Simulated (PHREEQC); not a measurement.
PHREEQC input (ion-association model, phreeqc.dat):

```
SOLUTION 1
  temp 60
  units mmol/kgw
  pH 7 charge
  F 1
  N(-3) 1
END
```

Output:

```
Initial solution 1.

-----------------------------Solution composition------------------------------

	Elements           Molality       Moles

	F                 1.000e-03   1.000e-03
	N(-3)             1.000e-03   1.000e-03

----------------------------Description of solution----------------------------

                                       pH  =   5.942      Charge balance
                                       pe  =   4.000
    Specific Conductance (µS/cm,  60°C)  = 240
                        Density (g/cm³)  =   0.98321
                               Volume (L)  =   1.01711
                        Activity of water  =   1.000
                 Ionic strength (mol/kgw)  =   9.969e-04
                       Mass of water (kg)  =   1.000e+00
                 Total alkalinity (eq/kg)  =   1.179e-14
                       Temperature (°C)  =  60.00
                  Electrical balance (eq)  =   3.101e-14
 Percent error, 100*(Cat-|An|)/(Cat+|An|)  =   0.00
                               Iterations  =   5
                                  Total H  = 1.110164e+02
                                  Total O  = 5.550622e+01

----------------------------Distribution of species----------------------------

                                               Log       Log       Log    mole V
   Species          Molality    Activity  Molality  Activity     Gamma  cm³/mol

   H+              1.184e-06   1.142e-06    -5.927    -5.942    -0.016      0.00
   OH-             8.785e-08   8.455e-08    -7.056    -7.073    -0.017     -3.95
   H2O             5.551e+01   1.000e+00     1.744    -0.000     0.000     18.32
F             1.000e-03
   F-              9.968e-04   9.593e-04    -3.001    -3.018    -0.017     -1.80
   HF              3.213e-06   3.213e-06    -5.493    -5.493     0.000     13.56
   HF2-            1.407e-08   1.355e-08    -7.852    -7.868    -0.017     22.60
H(0)          1.351e-23
   H2              6.755e-24   6.756e-24   -23.170   -23.170     0.000     28.58
N(-3)         1.000e-03
   NH4+            9.957e-04   9.579e-04    -3.002    -3.019    -0.017     18.23
   NH3             4.323e-06   4.324e-06    -5.364    -5.364     0.000     24.80
O(0)          2.345e-36
   O2              1.173e-36   1.173e-36   -35.931   -35.931     0.000     32.38

------------------------------Saturation indices-------------------------------

  Phase               SI** log IAP   log K(333 K,   1 atm)

  H2(g)           -20.03    -23.17   -3.14  H2
  H2O(g)           -0.71     -0.00    0.71  H2O
  NH3(g)           -6.52     -5.36    1.16  NH3
  O2(g)           -32.87    -35.93   -3.06  O2

**For a gas, SI = log10(fugacity). Fugacity = pressure * phi / 1 atm.
  For ideal gases, phi = 1.
```

Precipitation was switched off in this run. Species that the database lacks are ignored. At this temperature some constants are extrapolated from 25 °C, and those without enthalpy data are left unchanged. Rows of some solids may be left out of the saturation table. The pe isn't typed and stays at its default of 4, so the indices of metals, sulfur and redox gases mean little. Solids whose constants lack an enthalpy keep their 25 °C log K in the table.
